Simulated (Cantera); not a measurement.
**Reactions in the system Cl-O-Ti**

Source: NASA polynomial tables (part measured, part estimated), evaluated in Cantera. Values are per mole of reaction as written; species without (g) are pure solids or liquids, kept so even where they would boil at 1 bar. TiO: taken at fixed stoichiometry.

7 Ti2O3 + 2 Cl2(g) = 2 TiCl2 + 3 Ti4O7

| T (K) | ΔH° (kJ) | ΔS° (J/K) | ΔG° (kJ) | log10 K |
|---|---|---|---|---|
| 375 | -597.5 | -213.5 | -517.4 | 72.07 |
| 425 | -599.0 | -217.2 | -506.7 | 62.27 |
| 475 | -612.0 | -245.2 | -495.5 | 54.49 |
| 525 | -614.6 | -250.5 | -483.1 | 48.06 |
| 575 | -617.4 | -255.6 | -470.4 | 42.74 |
| 625 | -620.2 | -260.2 | -457.5 | 38.24 |
| 675 | -623.0 | -264.6 | -444.4 | 34.39 |
| 725 | -625.8 | -268.6 | -431.1 | 31.06 |
| 775 | -628.6 | -272.3 | -417.6 | 28.14 |
| 825 | -631.2 | -275.6 | -403.9 | 25.57 |
| 875 | -633.7 | -278.6 | -390.0 | 23.28 |

Ti4O7 + 3 TiCl2 = 7 TiO(g) + 3 Cl2(g)

```tsv
T (K)	ΔH° (kJ)	ΔS° (J/K)	ΔG° (kJ)	log10 K
375	5324.1	1819.9	4641.6	-646.53
425	5318.3	1805.4	4551.0	-559.33
475	5312.0	1791.5	4461.1	-490.56
525	5305.4	1778.2	4371.8	-434.97
575	5298.4	1765.6	4283.2	-389.10
625	5291.3	1753.6	4195.3	-350.62
675	5283.9	1742.2	4107.9	-317.88
725	5276.2	1731.3	4021.1	-289.70
775	5268.4	1720.9	3934.7	-265.19
825	5260.4	1710.8	3848.9	-243.69
875	5252.2	1701.2	3763.7	-224.67
```

O3(g) + 12 TiCl3 = 9 TiCl4(g) + 3 TiO

```tsv
T (K)	ΔH° (kJ)	ΔS° (J/K)	ΔG° (kJ)	log10 K
375	6.5	1334.2	-493.8	68.78
425	-3.2	1310.0	-559.9	68.81
475	-12.5	1289.2	-624.9	68.71
525	-21.6	1271.0	-688.8	68.54
575	-30.7	1254.5	-752.0	68.31
625	-39.7	1239.3	-814.3	68.06
675	-48.9	1225.2	-875.9	67.78
725	-58.1	1212.0	-936.9	67.50
775	-67.5	1199.6	-997.1	67.21
825	-76.9	1187.8	-1056.8	66.91
875	-86.4	1176.6	-1115.9	66.62
```

Ti4O7 + 3 TiCl4(g) + Cl2(g) = 7 TiOCl2(g)

| T (K) | ΔH° (kJ) | ΔS° (J/K) | ΔG° (kJ) | log10 K |
|---|---|---|---|---|
| 375 | 1872.5 | 752.7 | 1590.3 | -221.51 |
| 425 | 1870.2 | 746.9 | 1552.8 | -190.84 |
| 475 | 1867.6 | 741.0 | 1515.6 | -166.66 |
| 525 | 1864.7 | 735.2 | 1478.7 | -147.12 |
| 575 | 1861.5 | 729.5 | 1442.1 | -131.00 |
| 625 | 1858.2 | 724.0 | 1405.7 | -117.48 |
| 675 | 1854.8 | 718.8 | 1369.7 | -105.99 |
| 725 | 1851.3 | 713.7 | 1333.9 | -96.10 |
| 775 | 1847.7 | 708.8 | 1298.3 | -87.50 |
| 825 | 1843.9 | 704.2 | 1263.0 | -79.96 |
| 875 | 1840.1 | 699.7 | 1227.9 | -73.30 |
